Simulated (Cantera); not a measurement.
Feed: 1 mol Si, 0.69 mol CO2, 8.1 mol N2, held at 1850 K and 54.0 Pa.

These are equilibrium values from Cantera (NASA tables, ideal gas, pure condensed phases), not measurements of a reactor. Candidate condensed phases: C, Si, SiC, SiO2, Si2N2O, Si3N4; 34 gas species. The tables' values for SiN are old estimates; treat these amounts as uncertain. Rates play no part.

Base state: N2 0.850, SiO 0.0858, CO 0.0589, Si 0.00542, Si2C 7.46e-5, SiN 4.46e-5, Si2N 3.08e-5, Si2 1.72e-5 (mole fractions); condensed: SiC(s).

Question: What changes in the equilibrium state with this change: temperature from 1850 K to 1223 K?

Answer: 
| species | before | after |
|---|---|---|
| N2 | 0.850 | 0.917 |
| CO | 0.0589 | 0.0826 |
| SiO | 0.0858 | 5.51e-6 |
| Si | 0.00542 | <1e-9 |
| Si2C | 7.46e-5 | <1e-9 |
| SiN | 4.46e-5 | <1e-9 |
| SiC(s), mol | 0.127 | 0 |
| SiO2(β-quartz), mol | 0 | 0.127 |
| Si2N2O(s), mol | 0 | 0.437 |
N2 is the only nitrogen source here; it is nearly inert below about 1500 K, so the nitride shown seldom forms there in practice. Mutual solubility and eutectic melting of coexisting phases are not modelled. The tables hold silica as quartz up to 1696 K and as liquid above; real silica turns to tridymite and cristobalite and melts near 1996 K.

Question: What changes in the equilibrium state with this change: temperature from 1850 K to 1323 K?

Answer: 
```csv
species,before,after
N2,0.850,0.917
CO,0.0589,0.0826
SiO,0.0858,0.000236
Si,0.00542,<1e-9
Si2C,7.46e-5,<1e-9
"SiC(s), mol",0.127,0
"SiO2(β-quartz), mol",0,0.126
"Si2N2O(s), mol",0,0.436
```
N2 is the only nitrogen source here; it is nearly inert below about 1500 K, so the nitride shown seldom forms there in practice. Mutual solubility and eutectic melting of coexisting phases are not modelled. The tables hold silica as quartz up to 1696 K and as liquid above; real silica turns to tridymite and cristobalite and melts near 1996 K.

Question: What changes in the equilibrium state with this change: 0.024 mol CH4 added?

Answer: 
```json
[
 {"species": "N2", "before": "0.850", "after": "0.845"},
 {"species": "SiO", "before": "0.0858", "after": "0.0841"},
 {"species": "CO", "before": "0.0589", "after": "0.0598"},
 {"species": "H2", "before": "0", "after": "0.00423"},
 {"species": "H", "before": "0", "after": "0.00151"},
 {"species": "HCN", "before": "0", "after": "3.14e-5"},
 {"species": "Si2N", "before": "3.08e-5", "after": "2.97e-5"},
 {"species": "Si2", "before": "1.72e-5", "after": "1.66e-5"},
 {"species": "SiN", "before": "4.46e-5", "after": "4.37e-5"},
 {"species": "SiC(s), mol", "before": "0.127", "after": "0.140"}
]
```
Further candidate phases: C6H6, C7H8, C8H18, H2O.
